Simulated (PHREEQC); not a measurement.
3.5 g of hydrous ferric oxide (600 m²/g; 0.2 weak and 0.005 strong sites per Fe, Dzombak-Morel constants, diffuse double layer) in 1 kg of water with 0.3 mol/kgw of an inert sodium salt and 0.0061 mol/kgw CdCl2 and 0.0032 mol/kgw CuSO4, at 25 °C; the pH is set by adding NaOH or the inert anion's acid. Oxygen is held at 0.21 atm. CO2 from the air is kept out. No solid was allowed to form.

Base run: PHREEQC, ion-association model, wateq4f.dat. Each further column changes one thing. The table gives S sorbed (%).

```
pH   base  no electrostatic term (-no_edl)  background salt from 0.3 to 0.03 mol/kgw  oxide from 3.5 to 18 g/kgw
---  ----  -------------------------------  ----------------------------------------  --------------------------
4    67.2                              [?]                                       [?]                        99.2
5    58.8                              0.3                                       [?]                        98.3
5.5  51.3                              0.3                                       [?]                        96.5
6    43.0                              0.2                                      64.2                        91.6
7    32.0                              0.1                                      53.0                        62.2
8    19.4                              0.0                                      40.0                        13.9
8.5  10.2                              0.0                                      26.3                         [?]
9     3.7                              0.0                                      11.9                         0.6
10    0.3                              0.0                                       1.0                         0.0
```

**Question.** What belongs in the gaps?

**Answer.** 
- 4, no electrostatic term (-no_edl): 0.4
- 4, background salt from 0.3 to 0.03 mol/kgw: 91.2
- 5, background salt from 0.3 to 0.03 mol/kgw: 82.4
- 5.5, background salt from 0.3 to 0.03 mol/kgw: 74.0
- 8.5, oxide from 3.5 to 18 g/kgw: 3.3

In at least one series the solution becomes supersaturated in solids that the run did not let form, among them Cu(OH)2, Brochantite, Antlerite, Atacamite, Cd(OH)2. The database's constant for dissolved Cu(OH)2 is higher than later reviews accept.
